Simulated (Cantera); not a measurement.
Input: 1 mol CCl4, 0.24 mol HCl, held at 2025 K and 7.35 Torr.

These are equilibrium values from Cantera (NASA tables, ideal gas, pure condensed phases), not measurements of a reactor. Candidate condensed phases: C, C6H6, C7H8, C8H18; 91 gas species. Kinetics and transport are ignored.

Base state: Cl 0.930, HCl 0.0573, Cl2 0.0129, H 1.73e-5 (mole fractions); condensed: C(graphite).

What changes in the equilibrium state with this change: pressure from 7.35 Torr to 59.3 Torr?


```tsv
species	before	after
Cl	0.930	0.851
Cl2	0.0129	0.0871
HCl	0.0573	0.0615
H	1.73e-5	2.52e-6
C2Cl2	9.88e-6	6.68e-5
C(graphite), mol	1.000	0.999
```
